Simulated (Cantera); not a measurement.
A perfectly stirred reactor is fed with C2H4 : O2 : N2 = 0.0044 : 0.0082 : 1 (molar parts), equivalence ratio 1.6, at 9.70 bar; it is held at 1200 K, and followed from long to short residence time.

Computed with Cantera and GRI-Mech 3.0 (53 species, 325 reactions). GRI-Mech 3.0 was tuned for natural gas; its chemistry of ethylene as a main component is partial and can be far from experiment.

One state of this run: x C2H4 = 0.000638; x O2 = 0.00138; x CO = 0.00504; x CH4 = 0.000295; x HCN = 6.63e-9; x CH3 = 3.67e-6. x: mole fraction; the columns are a selection and need not sum to one.

Task: Which value of τ (s) does it belong to?
(A) 0.014
(B) 0.18
(C) 0.0061
(D) 0.033

Result: D, 0.033
